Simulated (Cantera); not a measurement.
Feed: 1 mol SiF4, a varied amount of CH4, 70 mol H2, held at 1.43 Torr.

Method: chemical equilibrium by Gibbs-energy minimisation in Cantera with the NASA 1993 tables (ideal gas, pure condensed phases). Candidate condensed phases: C, C6H6, C7H8, C8H18, Si, SiC; 113 gas species. The tables' values for SiF2, SiF3 are old estimates. Kinetics and transport are ignored.

Stable condensed phases, one row left out:

```
T in K \ n(CH4) in mol
         0.017 0.027 0.042 0.065   0.1  0.16  0.24
   2400      A     A     A     A     A     A     A
   2325      A     A     A     A     A     A     A
   2250      A     A     A     A     A     A     A
   2175      A     A     A     A     A     A     A
   2025      A     A     A     B     B     B     B
   1950      B     B     B     B     B     B     B
   1875      B     B     B     B     B     B     B
   1800      B     B     B     B     B     B     B
   1725      B     B     B     B     B     B     B
   1650      B     B     B     B     B     B     B
   1575      B     B     B     B     B     B     B
   1500      B     B     B     B     B     B     C
```

A: gas only; B: SiC; C: C + SiC.

**Question.** Give the row for 2100 K.

**Answer.** 0.017: gas only; 0.027: gas only; 0.042: gas only; 0.065: gas only; 0.1: gas only; 0.16: gas only; 0.24: gas only.
